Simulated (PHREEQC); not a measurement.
Predominance of As at 40 °C: total As 1e-06 mol/kgw, in an inert sodium salt; pH is set by adding NaOH or an inert acid, and the ionic strength runs from 0.0010 to 0.45 mol/kgw over the map. No CO2 enters from the air. The second axis is pe, inside the stability field of water, with full redox equilibrium. Solids allowed: Arsenolite, As_native. Others were left out.  Each point names the form that holds most of the As.

All values are PHREEQC results (ion-association model, wateq4f.dat), not measurements.

Problem. At pe = 0, how does the predominant form change with pH (grid from 1 to 13, step 1)?

Solution. As_native (solid) at pH 1; H3AsO3 (aq) at pH 2 to 6; H2AsO4- at pH 7; HAsO4-2 at pH 8 to 11; AsO4-3 at pH 12 to 13.

Problem. At pe = -2, how does the predominant form change with pH (grid from 3 to 13, step 1)?

Solution. As_native (solid) at pH 3; H3AsO3 (aq) at pH 4 to 7; HAsO4-2 at pH 8 to 11; AsO4-3 at pH 12 to 13.

Phases and species missing from the database can't appear, and slow reactions may keep a real system off this map. Away from 25 °C the constants follow the database's enthalpies or fits; those with neither stay at their 25 °C values.
